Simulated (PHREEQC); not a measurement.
# Brackish or sea water: speciation

Model water analysis in mg/kgw, 25 °C, pH 7.42:

| constituent | mg/kgw |
|---|---|
| Na | 4050 |
| K | 5.31 |
| Ca | 158 |
| Mg | 87.2 |
| Cl | 6440 |
| S(6) as SO4 | 849 |
| Alkalinity as HCO3 | 11.7 |
| Br | 42.6 |
| Sr | 56.3 |

Cl is adjusted to close the charge balance.
Valence states are taken as typed.

Equilibrium calculation in PHREEQC: Pitzer model, pitzer.dat.

Each row changes one thing in this solution. Precipitation was switched off in this run.

```csv
case,CO2 (mol/kgw),CO3-2 (mol/kgw),MgCO3 (mol/kgw),MgOH+ (mol/kgw),HSO4- (mol/kgw),SI of Celestite (SrSO4),SI of Gypsum (CaSO4:2H2O)
as made,1.23e-5,8.20e-7,1.65e-7,4.80e-8,9.02e-9,+0.17,-1.11
Sr from 56.3 to 113 mg/kgw,1.22e-5,8.24e-7,1.64e-7,4.80e-8,8.96e-9,+0.47,-1.11
pH from 7.42 to 7.92 at the same alkalinity,3.78e-6,…,5.07e-7,…,2.85e-9,+0.17,-1.11
temperature from 25 to 45 °C at the same typed pH,1.01e-5,1.11e-6,2.71e-7,…,1.57e-8,+0.25,-1.11
pH from 7.42 to 7.72 at the same alkalinity,6.07e-6,1.62e-6,3.25e-7,9.58e-8,4.52e-9,+0.17,-1.11
```

Problem. What belongs in the gaps?

Solution. 
- pH from 7.42 to 7.92 at the same alkalinity, CO3-2 (mol/kgw): 2.52e-6
- pH from 7.42 to 7.92 at the same alkalinity, MgOH+ (mol/kgw): 1.52e-7
- temperature from 25 to 45 °C at the same typed pH, MgOH+ (mol/kgw): 2.37e-7

Species that the database lacks are ignored. Some of these states are supersaturated (in Celestite, for instance). At this temperature some constants are extrapolated from 25 °C, and those without enthalpy data are left unchanged.
